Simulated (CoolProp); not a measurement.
The fluid at 298.15 K and 0.0129 MPa expands adiabatically to 0.00152 MPa with isentropic efficiency 0.9. The same conditions are run with several fluids, on thermodynamics alone (safety and materials aside).

Model: reference Helmholtz-energy equation of state of each fluid (acetone: Lemmon 2006; normal hydrogen: Leachman 2009; R227EA: Lemmon 2016; ethane: Bücker 2006), in CoolProp.

Task: Rank acetone, normal hydrogen, R227EA, ethane by work (kJ/kg), highest first.

Result: normal hydrogen (1750), ethane (133), acetone (72.4), R227EA (26.2)

```tsv
fluid	final temperature (K)	final phase	final density (kg/m³)
acetone	243.3	two-phase, vapour fraction 0.987	0.0444
normal hydrogen	171.4	gas	0.00215
R227EA	263.9	gas	0.118
ethane	214.4	gas	0.0256
```
